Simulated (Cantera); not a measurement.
A freely propagating, adiabatic, planar premixed flame of C₂H₆ : O₂ : N₂ = 1 : 3.5 : 9.1 (molar parts), equivalence ratio 1.0, unburnt at 398 K and 4.93 atm; mixture-averaged transport, grid criteria slope 0.08 and curve 0.16, no radiation.

Detailed kinetics in Cantera: GRI-Mech 3.0 (53 species, 325 reactions). Burning velocities carry a grid error of a few per cent, more on coarse grids.

How do the results move with these cheaper or finer settings: unity-Lewis-number transport; multicomponent transport; multicomponent+Soret transport; grid criteria slope 0.5, curve 1; grid criteria slope 0.25, curve 0.5; grid criteria slope 0.03, curve 0.06?


```tsv
setting	laminar burning velocity	thermal thickness	peak x(H₂)	peak x(C₂H₄)	grid points
as above	82.8 cm/s	0.0593 mm	0.0238	0.00787	166
unity-Lewis-number transport	65.8 cm/s	0.0663 mm	0.0234	0.00595	160
multicomponent transport	83.2 cm/s	0.0604 mm	0.0240	0.00799	168
multicomponent+Soret transport	81.9 cm/s	0.0605 mm	0.0226	0.00807	168
grid criteria slope 0.5, curve 1	91.4 cm/s	0.0663 mm	0.0249	0.00792	38
grid criteria slope 0.25, curve 0.5	85.5 cm/s	0.0615 mm	0.0243	0.00789	63
grid criteria slope 0.03, curve 0.06	81.5 cm/s	0.0588 mm	0.0234	0.00788	383
```
The base run took very roughly 12 core-seconds.
Unity Lewis numbers drop preferential diffusion, which matters most where H2 and H carry the flame; Soret adds thermal diffusion.
